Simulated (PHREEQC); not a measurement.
Solution (20 °C): 0.00026 mol BaCl2, 0.0088 mol Na2SO4 and 0.000116 mol NaCl per kg of water. Closed to the air; pH follows from the charge balance.

Equilibrium calculation in PHREEQC: ion-association model, phreeqc.dat.

No solid was allowed to form.

Problem. Order these S species by the share of S that they hold, largest first: SO4-2, NaSO4-, BaSO4.

Solution. SO4-2 (94 %), NaSO4- (4.3 %), BaSO4 (1.6 %)

The ionic strength is 0.0260 mol/kgw. Saturation is exceeded, for instance for Barite; the values hold only as long as no solid forms. Species that the database lacks are ignored.
